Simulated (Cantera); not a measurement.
Predominance diagram of Ca at 1525 K against the partial pressures of O₂ and F₂ (log10, bar). Source: NASA polynomial tables (part measured, part estimated), evaluated in Cantera. Candidates: Ca(l), CaF₂(s), CaO(s). Only these pure phases compete in this equilibrium. Not in the tables: oxide halides.

```
log p(F₂) \ log p(O₂)
        columns: -21, -19.9, -18.8, -17.7, -16.6, -15.5, -14.4, -13.3, -12.2, -11.1, -10, -8.9, -7.8, -6.7, -5.6, -4.5, -3.4, -2.3, -1.2, -0.1, 1
      0  A A A A A A A A A A A A A A A A A A A A A
     -2  A A A A A A A A A A A A A A A A A A A A A
     -4  A A A A A A A A A A A A A A A A A A A A A
     -6  A A A A A A A A A A A A A A A A A A A A A
     -8  A A A A A A A A A A A A A A A A A A A A A
    -10  A A A A A A A A A A A A A A A A A A A A A
    -12  A A A A A A A A A A A A A A A A A A A A A
    -14  A A A A A A A A A A A A A A A A A A A A A
    -16  A A A A A A A A A A A A A A A A A A A A A
    -18  A A A A A A A A A A A A A A A A A A B B B
    -20  A A A A A A A A A A A A A A B B B B B B B
    -22  A A A A A A A A A A A B B B B B B B B B B
    -24  A A A A A A A B B B B B B B B B B B B B B
```

A: CaF₂(s); B: CaO(s).
